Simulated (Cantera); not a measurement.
An isothermal, constant-pressure homogeneous reactor starts with C2H4 : O2 : N2 = 0.0027 : 0.0055 : 1 (molar parts), at 1173 K and 800000 Pa.

Cantera simulation using GRI-Mech 3.0 (53 species, 325 reactions); the numbers are that mechanism's predictions, not measurements. GRI-Mech 3.0 was tuned for natural gas; its chemistry of ethylene as a main component is partial and can be far from experiment.

One state of this run: x C2H4 = 7.88e-5; x O2 = 0.000742; x HCN = 4.23e-9; x N2O = 4.11e-8; x H = 6.56e-7; x CO2 = 0.000740. x: mole fraction; the columns are a selection and need not sum to one.

Task: Which value of t (s) does it belong to?
A) 1.36
B) 0.000221
C) 0.0257
D) 0.0117

Result: C, 0.0257
